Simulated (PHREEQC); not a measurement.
PHREEQC input (ion-association model, phreeqc.dat):

```
SOLUTION 1
  temp 20
  units mmol/kgw
  pH 7 charge
  B 1.1
END
```

Output (species under 1e-10 mol/kgw left out):

```
Initial solution 1.

-----------------------------Solution composition------------------------------

	Elements           Molality       Moles

	B                 1.100e-03   1.100e-03

----------------------------Description of solution----------------------------

                                       pH  =   6.117      Charge balance
                                       pe  =   4.000
    Specific Conductance (µS/cm,  20°C)  = 0
                        Density (g/cm³)  =   0.99823
                               Volume (L)  =   1.00184
                        Activity of water  =   1.000
                 Ionic strength (mol/kgw)  =   7.645e-07
                       Mass of water (kg)  =   1.000e+00
                 Total alkalinity (eq/kg)  =  -1.144e-16
                       Temperature (°C)  =  20.00
                  Electrical balance (eq)  =   1.144e-16
 Percent error, 100*(Cat-|An|)/(Cat+|An|)  =   0.00
                               Iterations  =   5
                                  Total H  = 1.110157e+02
                                  Total O  = 5.550952e+01

----------------------------Distribution of species----------------------------

                                               Log       Log       Log    mole V
   Species          Molality    Activity  Molality  Activity     Gamma  cm³/mol

   H+              7.645e-07   7.638e-07    -6.117    -6.117    -0.000      0.00
   OH-             8.972e-09   8.963e-09    -8.047    -8.048    -0.000     -4.36
   H2O             5.551e+01   1.000e+00     1.744    -0.000     0.000     18.05
B             1.100e-03
   H3BO3           1.099e-03   1.099e-03    -2.959    -2.959     0.000     38.83
   H2BO3-          7.556e-07   7.548e-07    -6.122    -6.122    -0.000     (0)

------------------------------Saturation indices-------------------------------

  Phase               SI** log IAP   log K(293 K,   1 atm)

  H2(g)           -20.27    -23.36   -3.09  H2
  H2O(g)           -1.63     -0.00    1.63  H2O
  O2(g)           -44.44    -47.30   -2.85  O2

**For a gas, SI = log10(fugacity). Fugacity = pressure * phi / 1 atm.
  For ideal gases, phi = 1.
```

Precipitation was switched off in this run. Rows of some solids may be left out of the saturation table. The pe isn't typed and stays at its default of 4, so the indices of metals, sulfur and redox gases mean little. The printed conductance leaves out ions that have no diffusion coefficient in the database.
